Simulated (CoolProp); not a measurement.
200 sccm (0 °C, 1 atm) of nitrogen bubbles through liquid acetone at 291.3 K and leaves saturated at a total pressure of 0.15 MPa (ideal gas phase). Each further row changes one setting.

The numbers come from the reference Helmholtz-energy equation of state, Lemmon 2006 in CoolProp. It is a short technical equation, of lower accuracy than the large ones.

```tsv
case	vapour pressure (kPa)	mole fraction of vapour	delivery (mg/min)	delivery (sccm)	change of delivery for a bath 1 K warmer (%)
as stated	22.7	0.151	?	?	5.5
bath temperature 296.3 K	28.4	?	121	46.6	5.5
total pressure 0.3 MPa	22.7	0.0756	?	?	5.0
```

Some entries are withheld; supply them.


- as stated, delivery (mg/min): 92.3
- as stated, delivery (sccm): 35.6
- bath temperature 296.3 K, mole fraction of vapour: 0.189
- total pressure 0.3 MPa, delivery (mg/min): 42.4
- total pressure 0.3 MPa, delivery (sccm): 16.4
